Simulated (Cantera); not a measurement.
Input (Python, Cantera) and output of one run.

```python
import numpy as np
import cantera as ct

gas_names = """
    Electron C C+ C- CF CF+ CF2 CF2+ CF3 CF3+ CF4 CH CH+ CHF3 CH2 CH2F2 CH3 CH3F CH4 C2 C2+ C2- C2F2
    C2F4 C2H C2HF C2H2,acetylene C2H2,vinylidene C2H3,vinyl C2H4 C2H5 C2H6 C3 C3H3,propargyl C3H4,allene
    C3H4,propyne C3H4,cyclo- C3H5,allyl C3H6,propylene C3H6,cyclo- C3H7,n-propyl C3H7,i-propyl C3H8 C4
    C4H2 C4H4,1,3-cyclo- C4H6,butadiene C4H6,2-butyne C4H6,cyclo- C4H8,1-butene C4H8,cis2-buten
    C4H8,tr2-butene C4H8,isobutene C4H8,cyclo- C4H9,n-butyl C4H9,i-butyl C4H9,s-butyl C4H9,t-butyl
    C4H10,isobutane C4H10,n-butane C5 C5H6,1,3cyclo- C5H8,cyclo- C5H10,1-pentene C5H10,cyclo-
    C5H11,pentyl C5H11,t-pentyl C5H12,n-pentane C5H12,i-pentane CH3C(CH3)2CH3 C6H2 C6H5,phenyl C6H6
    C6H10,cyclo- C6H12,1-hexene C6H12,cyclo- C6H13,n-hexyl C7H7,benzyl C7H8 C7H14,1-heptene
    C7H15,n-heptyl C7H16,n-heptane C8H8,styrene C8H10,ethylbenz C8H16,1-octene C8H17,n-octyl
    C8H18,isooctane C8H18,n-octane C9H19,n-nonyl C10H8,naphthale C10H21,n-decyl C12H9,o-bipheny
    C12H10,bipheny F F+ F- F2 H H+ H- HF H2 H2+ H2- H2F2 H3F3 H4F4 H5F5 H6F6 H7F7
""".split()
cond_names = """
    C(gr) C6H6(L) C7H8(L) C8H18(L),n-octa
""".split()


def load(file, names, dense=False):
    # The tables refer to 1 bar. Condensed volumes are neglected.
    table = {s.name: s for s in ct.Species.list_from_file(file)}
    out = []
    for n in names:
        d = dict(table[n].input_data)
        d["thermo"] = dict(d["thermo"], **{"reference-pressure": 1e5})
        if dense:
            d["equation-of-state"] = {"model": "constant-volume", "density": "1e6 g/cm^3"}
        out.append(ct.Species.from_dict(d))
    return out


gas = ct.Solution(thermo="ideal-gas", species=load("nasa_gas.yaml", gas_names))
cond = {s.name: ct.Solution(thermo="fixed-stoichiometry", species=[s], name=s.name)
        for s in load("nasa_condensed.yaml", cond_names, dense=True)}
atoms = {
    'CHF3': {'C': 1, 'H': 1, 'F': 3},
    'H2': {'H': 2},
}
top_T = {'C(gr)': 4500}  # K; cautious upper limits of use, not melting points


def equilibrate(T, P, feed):
    n = {}
    for name, mol in feed.items():
        for a, k in atoms[name].items():
            n[a] = n.get(a, 0.0) + k * mol
    gas.TPX = T, P, n
    mass = sum(n.values()) * gas.mean_molecular_weight
    gas.equilibrate("TP")
    valid = [c for c in cond.values() if c.min_temp <= T <= top_T.get(c.name, c.max_temp)]
    mix = ct.Mixture([(gas, mass / gas.mean_molecular_weight)] + [(c, 0.0) for c in valid])
    mix.T, mix.P = T, P
    mix.equilibrate("TP", solver="vcs", rtol=1e-11, max_steps=5000)
    return mix


results = []
feed = {'CHF3': 1, 'H2': 0.13}  # mol
P = 46  # Pa
for T in [3000, 3500, 4000, 4500, 5000]:
    mix = equilibrate(T, P, feed)
    results.append((T, P, feed, dict(zip(mix.species_names, mix.species_moles))))

top = {s: max(r[3][s] / sum(r[3][g] for g in gas_names) for r in results) for s in gas_names}
cols = sorted((s for s in top if top[s] > 0.001), key=lambda s: -top[s])[:8]
seen = [c for c in cond_names if any(r[3].get(c, 0) > 1e-12 for r in results)]
print("log10 of partial pressures in bar; condensed amounts in mol")
print(f"{'T/K':>10s}" + "".join(f"{s[:9]:>10s}" for s in cols + seen))
for T, P, feed, n in results:
    ng = sum(n[g] for g in gas_names)
    print(f"{T:10.4g}" + "".join(f"{np.log10(max(n[s] / ng * P / 1e5, 1e-99)):10.3f}" for s in cols)
          + "".join(f"{n.get(c, 0):10.4g}" for c in seen))
```

It prints:

```
log10 of partial pressures in bar; condensed amounts in mol
       T/K         F         H        HF         C        C3        CF        C2  Electron
      3000    -3.604    -4.248    -4.041    -4.668    -4.623    -4.914    -5.244    -9.257
      3500    -3.583    -3.971    -5.226    -4.091    -6.227    -5.703    -5.613    -8.426
      4000    -3.581    -3.959    -6.329    -4.061    -8.638    -6.715    -6.694    -7.743
      4500    -3.581    -3.958    -7.200    -4.059   -10.583    -7.529    -7.582    -6.945
      5000    -3.582    -3.958    -7.901    -4.062   -12.150    -8.186    -8.299    -6.264
```

Equilibrium computed with Cantera from the NASA thermochemical tables; the gas is ideal and each condensed phase is pure.
